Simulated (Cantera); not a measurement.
# Metals in furnace atmospheres: Al + CO + N2

Feed: 1 mol Al, a varied amount of CO, 200 mol N2, held at 48.0 mbar.

Cantera equilibrium calculation (NASA polynomials, part measured and part estimated; ideal gas, pure solids and liquids). Candidate condensed phases: Al, AlN, Al2O3, C; 32 gas species. Mutual solubility and eutectic melting of coexisting phases are not modelled. Condensed phases not in the tables: aluminium oxynitride. Kinetics and transport are ignored.

Problem. Map the stable condensed phases over T = 1273, 1348, 1423, 1498, 1573, 1648, 1723, 1798, 1873, 1948, 2023 K and n(CO) in mol = 3.3, 3.9, 4.5, 5.3, 6.2, 7.3, 8.6, 10, 12, 14, 16, 19.

Solution. 
```
T in K \ n(CO) in mol
         3.3 3.9 4.5 5.3 6.2 7.3 8.6  10  12  14  16  19
   2023    A   A   A   A   A   A   A   A   A   A   A   B
   1948    A   A   A   A   A   A   A   A   A   A   A   A
   1873    A   A   A   A   A   A   A   A   A   A   A   A
   1798    A   A   A   A   A   A   A   A   A   A   A   A
   1723    A   A   A   A   A   A   A   A   A   A   A   A
   1648    A   A   A   A   A   A   A   A   A   A   A   A
   1573    A   A   A   A   A   A   A   A   A   A   A   A
   1498    A   A   A   A   A   A   A   A   A   A   A   A
   1423    A   A   A   A   A   A   C   D   D   D   D   D
   1348    C   C   D   D   D   D   D   D   D   D   D   D
   1273    D   D   D   D   D   D   D   D   D   D   D   D
```
A: AlN; B: AlN + C; C: AlN + Al2O3 + C; D: Al2O3 + C.
